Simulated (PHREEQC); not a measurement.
1 mol of Quartz (SiO2) reacts with 1 kg of water at 80 °C by the database's rate law, with 1.5 m² per mol, salt factor 1. Oxygen alone is held at its pressure in air (log pO2 = -0.68). No CO2 enters from the air. Nothing may precipitate in this run.

Base run: PHREEQC, ion-association model, phreeqc.dat. Each further column changes one thing. The table gives pH.

```csv
time (s),base,surface area ten times larger,temperature from 80 to 95 °C
1880000,6.29,6.23,6.14
5620000,6.27,6.18,6.11
9380000,6.26,6.15,6.09
1.31e7,6.25,6.14,6.08
1.69e7,6.24,6.13,6.06
1.88e7,6.23,6.13,6.06
2.25e7,6.23,6.13,6.05
2.62e7,6.22,6.13,6.04
3.00e7,6.21,6.13,6.03
```

Away from 25 °C the constants follow the database's enthalpies or fits; those with neither stay at their 25 °C values.
